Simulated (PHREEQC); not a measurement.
Reverse-osmosis permeate

Synthetic water in mmol/kgw, 65 °C, pH 5.84, pe 8.1: Na 0.0149; K 4.34e-05; Ca 0.0367; Mg 0.0292; Cl 0.0707; S(6) 0.0164; Alkalinity (meq/kgw) 0.0417; Si 2.4e-05; Br 3.81e-05; Ba 5.05e-05.

Valence states are taken as typed.

Model: ion-association model, phreeqc.dat, run in PHREEQC.

Each row changes one thing in this solution. This is a speciation only: nothing precipitates in the calculation.

```json
[
 {"case": "as made", "CO2 (mol/kgw)": "0.000121", "MgSO4 (mol/kgw)": "2.32e-7", "CaSO4 (mol/kgw)": "1.17e-7", "CaHCO3+ (mol/kgw)": "2.53e-8", "HSO4- (mol/kgw)": "5.74e-9", "CO3-2 (mol/kgw)": "2.31e-9", "SI of Barite (BaSO4)": "-2.60", "SI of Quartz (SiO2)": "-4.16"},
 {"case": "Ba from 5.05e-05 to 0.000151 mmol/kgw", "CO2 (mol/kgw)": "0.000121", "MgSO4 (mol/kgw)": "2.32e-7", "CaSO4 (mol/kgw)": "1.17e-7", "CaHCO3+ (mol/kgw)": "2.53e-8", "HSO4- (mol/kgw)": "5.74e-9", "CO3-2 (mol/kgw)": "2.31e-9", "SI of Barite (BaSO4)": "-2.12", "SI of Quartz (SiO2)": "-4.16"},
 {"case": "pH from 5.84 to 6.84 at the same alkalinity", "CO2 (mol/kgw)": "1.15e-5", "MgSO4 (mol/kgw)": "2.33e-7", "CaSO4 (mol/kgw)": "1.17e-7", "CaHCO3+ (mol/kgw)": "2.40e-8", "HSO4- (mol/kgw)": "5.75e-10", "CO3-2 (mol/kgw)": "2.19e-8", "SI of Barite (BaSO4)": "-2.60", "SI of Quartz (SiO2)": "-4.16"},
 {"case": "Ca from 0.0367 to 0.0734 mmol/kgw", "CO2 (mol/kgw)": "0.000121", "MgSO4 (mol/kgw)": "2.26e-7", "CaSO4 (mol/kgw)": "2.27e-7", "CaHCO3+ (mol/kgw)": "5.01e-8", "HSO4- (mol/kgw)": "5.66e-9", "CO3-2 (mol/kgw)": "2.33e-9", "SI of Barite (BaSO4)": "-2.61", "SI of Quartz (SiO2)": "-4.16"}
]
```

Away from 25 °C the constants follow the database's enthalpies or fits; those with neither stay at their 25 °C values.
